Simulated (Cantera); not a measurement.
Standard-state values (1 bar) from the NASA 1993 polynomials, evaluated with Cantera. Values are per mole of reaction as written; species without (g) are pure solids or liquids, kept so even where they would boil at 1 bar.

2 Hg + O₂(g) = 2 HgO

```json
[
 {"T (K)": "300", "ΔH° (kJ)": "___", "ΔS° (J/K)": "___", "ΔG° (kJ)": "___", "log10 K": "___"},
 {"T (K)": "498", "ΔH° (kJ)": "___", "ΔS° (J/K)": "___", "ΔG° (kJ)": "___", "log10 K": "___"},
 {"T (K)": "523", "ΔH° (kJ)": "-178.9", "ΔS° (J/K)": "-210.4", "ΔG° (kJ)": "-68.9", "log10 K": "6.88"},
 {"T (K)": "548", "ΔH° (kJ)": "-178.4", "ΔS° (J/K)": "-209.5", "ΔG° (kJ)": "-63.6", "log10 K": "6.06"},
 {"T (K)": "573", "ΔH° (kJ)": "-177.9", "ΔS° (J/K)": "-208.6", "ΔG° (kJ)": "-58.4", "log10 K": "5.32"},
 {"T (K)": "598", "ΔH° (kJ)": "-177.4", "ΔS° (J/K)": "-207.7", "ΔG° (kJ)": "-53.2", "log10 K": "4.65"},
 {"T (K)": "623", "ΔH° (kJ)": "___", "ΔS° (J/K)": "___", "ΔG° (kJ)": "___", "log10 K": "___"},
 {"T (K)": "648", "ΔH° (kJ)": "-176.2", "ΔS° (J/K)": "-205.8", "ΔG° (kJ)": "-42.8", "log10 K": "3.45"},
 {"T (K)": "673", "ΔH° (kJ)": "-175.6", "ΔS° (J/K)": "-204.9", "ΔG° (kJ)": "-37.7", "log10 K": "2.93"},
 {"T (K)": "698", "ΔH° (kJ)": "-175.0", "ΔS° (J/K)": "-204.1", "ΔG° (kJ)": "-32.6", "log10 K": "2.44"},
 {"T (K)": "723", "ΔH° (kJ)": "-174.4", "ΔS° (J/K)": "-203.2", "ΔG° (kJ)": "-27.5", "log10 K": "1.99"}
]
```

Task: What belongs in the gaps?

Result: 
- 300, ΔH° (kJ): -181.6
- 300, ΔS° (J/K): -216.6
- 300, ΔG° (kJ): -116.6
- 300, log10 K: 20.30
- 498, ΔH° (kJ): -179.4
- 498, ΔS° (J/K): -211.3
- 498, ΔG° (kJ): -74.1
- 498, log10 K: 7.78
- 623, ΔH° (kJ): -176.8
- 623, ΔS° (J/K): -206.8
- 623, ΔG° (kJ): -48.0
- 623, log10 K: 4.02
